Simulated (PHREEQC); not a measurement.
Dissolve 0.0019 mol/kgw FeCl3, 4e-05 mol/kgw MgCl2, 0.11 mol/kgw HCl and 7.9e-05 mol/kgw NaCl at 20 °C. Closed to the air; pH follows from the charge balance.

Equilibrium calculation in PHREEQC: ion-association model, phreeqc.dat.

### Question
Give the saturation index SI = log(IAP/K) of Hematite (Fe2O3), Fe(OH)3(a) (Fe(OH)3), Goethite (FeOOH), before anything precipitates. Which could form?

### Answer
Hematite +2.17; Fe(OH)3(a) -5.62; Goethite +0.09. Supersaturated: Hematite, Goethite. (pH 1.04.)
